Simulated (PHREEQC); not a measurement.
Acid mine or pickling water: an equilibrium model

A made-up water analysis in mg/kgw, 85 °C, pH 4.14, pe 10.4:

| constituent | mg/kgw |
|---|---|
| Na | 2340 |
| K | 12.4 |
| Ca | 689 |
| Mg | 89.7 |
| Cl | 327 |
| S(6) as SO4 | 6590 |
| Zn | 41.9 |
| B | 0.301 |

Cl is adjusted to close the charge balance.
Valence states are taken as typed.

Computed with PHREEQC (ion-association model, wateq4f.dat).

Problem. Give the saturation index SI = log(IAP/K) of Mirabilite (Na2SO4:10H2O), Halite (NaCl), before anything precipitates. Which could form?

Solution. Mirabilite -5.46; Halite -5.08. All of them are undersaturated. (pH 4.14.)

Away from 25 °C the constants follow the database's enthalpies or fits; those with neither stay at their 25 °C values.

A positive SI says that a solid can form, not how fast.
